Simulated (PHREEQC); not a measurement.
Solution (25 °C): 3.8e-05 mol/kgw Cu(NO3)2, 8.3e-07 mol/kgw HBF4 and 3.2e-05 mol/kgw NaCl. Closed to the air; pH follows from the charge balance.

Computed with PHREEQC (ion-association model, wateq4f.dat).

### Question
Give the saturation index SI = log(IAP/K) of Tenorite (CuO), Cu2(OH)3NO3 (Cu2(OH)3NO3), before anything precipitates. Which could form?

### Answer
Tenorite -1.15; Cu2(OH)3NO3 -5.89. All of them are undersaturated. (pH 5.46.)

Real BF4- forms and hydrolyses slowly; the run takes it at equilibrium.

A positive SI says that a solid can form, not how fast.
